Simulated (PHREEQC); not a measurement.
PHREEQC input (ion-association model, phreeqc.dat):

```
SOLUTION 1
  temp 50
  units mol/kgw
  pH 7 charge
  F 0.32021
  K 0.00021
END
```

Output (species under 1e-12 mol/kgw left out):

```
Initial solution 1.

-----------------------------Solution composition------------------------------

	Elements           Molality       Moles

	F                 3.202e-01   3.202e-01
	K                 2.100e-04   2.100e-04

----------------------------Description of solution----------------------------

                                       pH  =   1.777      Charge balance
                                       pe  =   4.000
    Specific Conductance (µS/cm,  50°C)  = 10425
                        Density (g/cm³)  =   0.99035
                               Volume (L)  =   1.01622
                        Activity of water  =   0.994
                 Ionic strength (mol/kgw)  =   1.903e-02
                       Mass of water (kg)  =   1.000e+00
                 Total alkalinity (eq/kg)  =  -3.200e-01
                       Temperature (°C)  =  50.00
                  Electrical balance (eq)  =  -8.721e-18
 Percent error, 100*(Cat-|An|)/(Cat+|An|)  =  -0.00
                               Iterations  =  10
                                  Total H  = 1.113324e+02
                                  Total O  = 5.550622e+01

----------------------------Distribution of species----------------------------

                                               Log       Log       Log    mole V
   Species          Molality    Activity  Molality  Activity     Gamma  cm³/mol

   H+              1.882e-02   1.669e-02    -1.725    -1.777    -0.052      0.00
   OH-             3.774e-12   3.261e-12   -11.423   -11.487    -0.064     -3.65
   H2O             5.551e+01   9.944e-01     1.744    -0.002     0.000     18.23
F             3.202e-01
   HF              2.906e-01   2.918e-01    -0.537    -0.535     0.002     13.33
   HF2-            1.061e-02   9.207e-03    -1.974    -2.036    -0.062     22.74
   F-              8.420e-03   7.274e-03    -2.075    -2.138    -0.064     -1.38
K             2.100e-04
   K+              2.100e-04   1.815e-04    -3.678    -3.741    -0.063      9.69

------------------------------Saturation indices-------------------------------

  Phase               SI** log IAP   log K(323 K,   1 atm)

  H2(g)           -11.67    -14.80   -3.14  H2
  H2O(g)           -0.92     -0.00    0.92  H2O
  O2(g)           -52.30    -55.33   -3.03  O2

**For a gas, SI = log10(fugacity). Fugacity = pressure * phi / 1 atm.
  For ideal gases, phi = 1.
```

This is a speciation only: nothing precipitates in the calculation. Species that the database lacks are ignored. Constants without temperature data keep their 25 °C values here. Rows of some solids may be left out of the saturation table. The pe isn't typed and stays at its default of 4, so the indices of metals, sulfur and redox gases mean little. The printed conductance leaves out ions that have no diffusion coefficient in the database. Solids whose constants lack an enthalpy keep their 25 °C log K in the table.
